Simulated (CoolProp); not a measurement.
The fluid at 293.15 K and 0.251 MPa flows at 0.48 m/s in a round tube of 12.7 mm bore and 15 µm roughness, fully developed (64/Re and Nu = 3.66 if laminar; Colebrook and Gnielinski if turbulent). The same conditions are run with several fluids, on thermodynamics alone (safety and materials aside).

The numbers come from the reference Helmholtz-energy equation of state of each fluid (R124: de Vries 1995; R507A: Lemmon 2003; R1234yf: Lemmon 2022; sulfur hexafluoride: Guder 2009) in CoolProp. Blends and air are pseudo-pure fits.

Problem. Rank R124, R507A, R1234yf, sulfur hexafluoride by Reynolds number, highest first.

Solution. R124 (7270), sulfur hexafluoride (6300), R1234yf (6250), R507A (5410)

| fluid | Darcy friction factor | pressure drop (Pa/m) | heat-transfer coefficient (W/(m² K)) | mass flow (kg/h) |
|---|---|---|---|---|
| R124 | 0.0352 | 4.84 | 24.6 | 3.32 |
| R507A | 0.0379 | 3.66 | 19.9 | 2.33 |
| R1234yf | 0.0365 | 4.14 | 23.4 | 2.73 |
| sulfur hexafluoride | 0.0365 | 5.13 | 21.8 | 3.39 |

Transport values come from each fluid's own correlations; those of R124, R1234yf are estimates that may be off by 10 % or more.
